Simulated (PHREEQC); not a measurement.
Part of a PHREEQC output (ion-association model, phreeqc.dat) (species under 1e-09 mol/kgw left out):

```
Initial solution 1.

-----------------------------Solution composition------------------------------

	Elements           Molality       Moles

	F                 2.425e-02   2.425e-02
	N(-3)             6.848e-03   6.848e-03
	Si                3.400e-03   3.400e-03

----------------------------Description of solution----------------------------

                                       pH  =   2.896      Charge balance
                                       pe  =   4.000
    Specific Conductance (µS/cm,  25°C)  = 1005
                        Density (g/cm³)  =   0.99743
                               Volume (L)  =   1.00327
                        Activity of water  =   1.000
                 Ionic strength (mol/kgw)  =   1.158e-02
                       Mass of water (kg)  =   1.000e+00
                 Total alkalinity (eq/kg)  =  -1.740e-02
                       Temperature (°C)  =  25.00
                  Electrical balance (eq)  =  -1.085e-11
 Percent error, 100*(Cat-|An|)/(Cat+|An|)  =  -0.00
                               Iterations  =   7
                                  Total H  = 1.110442e+02
                                  Total O  = 5.550650e+01

----------------------------Distribution of species----------------------------

                                               Log       Log       Log    mole V
   Species          Molality    Activity  Molality  Activity     Gamma  cm³/mol

   H+              1.398e-03   1.270e-03    -2.854    -2.896    -0.042      0.00
   H2O             5.551e+01   9.997e-01     1.744    -0.000     0.000     18.07
F             2.425e-02
   SiF6-2          3.329e-03   2.167e-03    -2.478    -2.664    -0.187     42.86
   HF              2.670e-03   2.677e-03    -2.573    -2.572     0.001     12.50
   F-              1.572e-03   1.405e-03    -2.803    -2.852    -0.049     -1.24
   HF2-            1.611e-05   1.443e-05    -4.793    -4.841    -0.048     22.13
N(-3)         6.848e-03
   NH4+            6.848e-03   6.097e-03    -2.164    -2.215    -0.050     18.03
   NH3             2.728e-09   2.735e-09    -8.564    -8.563     0.001     24.42
Si            3.400e-03
   SiF6-2          3.329e-03   2.167e-03    -2.478    -2.664    -0.187     42.86
   H4SiO4          7.112e-05   7.131e-05    -4.148    -4.147     0.001     52.08

------------------------------Saturation indices-------------------------------

  Phase               SI** log IAP   log K(298 K,   1 atm)

  Chalcedony       -0.60     -4.15   -3.55  SiO2
  H2(g)           -13.84    -16.94   -3.10  H2
  H2O(g)           -1.50     -0.00    1.50  H2O
  NH3(g)          -10.36     -8.56    1.80  NH3
  O2(g)           -55.60    -58.50   -2.89  O2
  Quartz           -0.17     -4.15   -3.98  SiO2
  SiO2(a)          -1.43     -4.15   -2.71  SiO2

**For a gas, SI = log10(fugacity). Fugacity = pressure * phi / 1 atm.
  For ideal gases, phi = 1.
```

Q: What share of the Si does its main species hold, and what mean charge does dissolved Si carry?

A: SiF6-2 holds 98 % of the Si; over all its species the charge per Si is -1.96.

Precipitation was switched off in this run. SiF6-2 is the database's only silicon fluoride. Rows of some solids may be left out of the saturation table. The pe isn't typed and stays at its default of 4, so the indices of metals, sulfur and redox gases mean little. The printed conductance leaves out ions that have no diffusion coefficient in the database.
